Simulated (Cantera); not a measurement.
A perfectly stirred reactor is fed with C2H4 : O2 : N2 = 0.0069 : 0.0084 : 1 (molar parts), equivalence ratio 2.5, at 435 Torr; it is held at 1375 K, and followed from long to short residence time.

Computed with Cantera and GRI-Mech 3.0 (53 species, 325 reactions). GRI-Mech 3.0 was tuned for natural gas; its chemistry of ethylene as a main component is partial and can be far from experiment.

One state of this run: x C2H4 = 0.000483; x O2 = 0.000997; x CH4 = 0.000243; x C2H = 2.97e-8; x CH3 = 4.19e-5; x HCO = 5.16e-8. x: mole fraction; the columns are a selection and need not sum to one.

Which value of τ (s) does it belong to?
A) 0.027
B) 6.1
C) 0.00012
D) 0.17

A, 0.027
